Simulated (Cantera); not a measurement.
A closed system holds: 1 mol CHF₃, 4.3 mol H₂, 0.037 mol CH₄, equilibrated at 0.133 bar.

These are equilibrium values from Cantera (NASA tables, ideal gas, pure condensed phases), not measurements of a reactor. Candidate condensed phases: C, C₆H₆, C₇H₈, C₈H₁₈; 95 gas species. Kinetics and transport are ignored. All values below are at 2525 °C.

Base state: HF 0.436, H₂ 0.407, H 0.142, C₂H₂ (acetylene) 0.0135, F 0.000636, C₂H 0.000591, C₃ 0.000231, C₄H₂ 0.000186 (mole fractions); condensed: C(graphite).

Task: What changes in the equilibrium state with this change: CHF₃ replaced by CCl₄?

Result: 
```csv
species,before,after
HCl,0,0.432
H₂,0.407,0.313
H,0.142,0.125
HF,0.436,0
Cl,0,0.119
C₂H₂ (acetylene),0.0135,0.0104
F,0.000636,0
C₂HCl,0,0.000252
CF,4.68e-5,0
Cl₂,0,4.30e-5
"C(graphite), mol",0.832,0.864
```
